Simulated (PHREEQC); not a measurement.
PHREEQC input (ion-association model, wateq4f.dat):

```
SOLUTION 1
  temp 20
  units mol/kgw
  pH 7 charge
  K 0.0046
  N(5) 0.62
  Cd 0.31
  Br 0.00047
END
```

Output (species under 1e-12 mol/kgw left out):

```
Initial solution 1.

-----------------------------Solution composition------------------------------

	Elements           Molality       Moles

	Br                4.700e-04   4.700e-04
	Cd                3.100e-01   3.100e-01
	K                 4.600e-03   4.600e-03
	N(5)              6.200e-01   6.200e-01

----------------------------Description of solution----------------------------

                                       pH  =   8.243      Charge balance
                                       pe  =   4.000
                        Activity of water  =   0.986
                 Ionic strength (mol/kgw)  =   7.611e-01
                       Mass of water (kg)  =   1.000e+00
                 Total alkalinity (eq/kg)  =   4.130e-03
                       Temperature (°C)  =  20.00
                  Electrical balance (eq)  =   1.999e-12
 Percent error, 100*(Cat-|An|)/(Cat+|An|)  =   0.00
                               Iterations  =   8
                                  Total H  = 1.110166e+02
                                  Total O  = 5.737035e+01

----------------------------Distribution of species----------------------------

                                               Log       Log       Log    mole V
   Species          Molality    Activity  Molality  Activity     Gamma  cm³/mol

   OH-             1.944e-06   1.170e-06    -5.711    -5.932    -0.221     (0)
   H+              7.601e-09   5.719e-09    -8.119    -8.243    -0.123      0.00
   H2O             5.551e+01   9.856e-01     1.744    -0.006     0.000     18.05
Br            4.700e-04
   CdBr+           4.303e-04   3.263e-04    -3.366    -3.486    -0.120     (0)
   Br-             3.963e-05   3.005e-05    -4.402    -4.522    -0.120     (0)
   CdBr2           4.317e-08   5.144e-08    -7.365    -7.289     0.076     (0)
Cd            3.100e-01
   Cd+2            2.169e-01   7.171e-02    -0.664    -1.144    -0.481     (0)
   CdNO3+          8.537e-02   6.473e-02    -1.069    -1.189    -0.120     (0)
   Cd2OH+3         3.182e-03   2.638e-04    -2.497    -3.579    -1.081     (0)
   CdOH+           9.297e-04   7.050e-04    -3.032    -3.152    -0.120     (0)
   CdBr+           4.303e-04   3.263e-04    -3.366    -3.486    -0.120     (0)
   Cd(OH)2         7.983e-06   9.512e-06    -5.098    -5.022     0.076     (0)
   CdBr2           4.317e-08   5.144e-08    -7.365    -7.289     0.076     (0)
   Cd(OH)3-        2.426e-10   1.839e-10    -9.615    -9.735    -0.120     (0)
K             4.600e-03
   K+              4.600e-03   2.842e-03    -2.337    -2.546    -0.209     (0)
N(5)          6.200e-01
   NO3-            5.346e-01   3.094e-01    -0.272    -0.509    -0.238     (0)
   CdNO3+          8.537e-02   6.473e-02    -1.069    -1.189    -0.120     (0)

------------------------------Saturation indices-------------------------------

  Phase               SI** log IAP   log K(293 K,   1 atm)

  Cd(gamma)       -22.96     -9.14   13.82  Cd
  Cd(OH)2           1.68     15.33   13.65  Cd(OH)2
  Cd(OH)2(a)        1.34     15.33   13.99  Cd(OH)2
  CdBr2:4H2O       -7.70    -10.21   -2.51  CdBr2:4H2O
  CdMetal         -22.86     -9.14   13.72  Cd
  H2(g)           -24.49    -27.61   -3.13  H2
  H2O(g)           -1.65     -0.01    1.64  H2O
  Monteponite       1.26     15.33   14.08  CdO
  O2(g)           -35.95    -38.81   -2.85  O2

**For a gas, SI = log10(fugacity). Fugacity = pressure * phi / 1 atm.
  For ideal gases, phi = 1.
```

No solid was allowed to form. Saturation is exceeded, for instance for Cd(OH)2; the values hold only as long as no solid forms. The ionic strength is past about 0.7 mol/kgw, beyond the range of this activity model, so the values are rough. Species that the database lacks are ignored. Rows of some solids may be left out of the saturation table. The pe isn't typed and stays at its default of 4, so the indices of metals, sulfur and redox gases mean little.
